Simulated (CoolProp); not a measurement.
Isopentane at 298.15 K and 11.1 MPa is throttled through a valve to 6.11 MPa with no heat exchange. Each further row changes one setting.

The numbers come from the reference Helmholtz-energy equation of state, Lemmon 2006 in CoolProp. It is a short technical equation, of lower accuracy than the large ones.

```
case                      temperature change (K)  final density (kg/m³)
------------------------  ----------------------  ---------------------
as stated                                   +2.0                    621
outlet pressure 1.83 MPa                    +3.6                    614
outlet pressure 7.94 MPa                    +1.3                    624
```
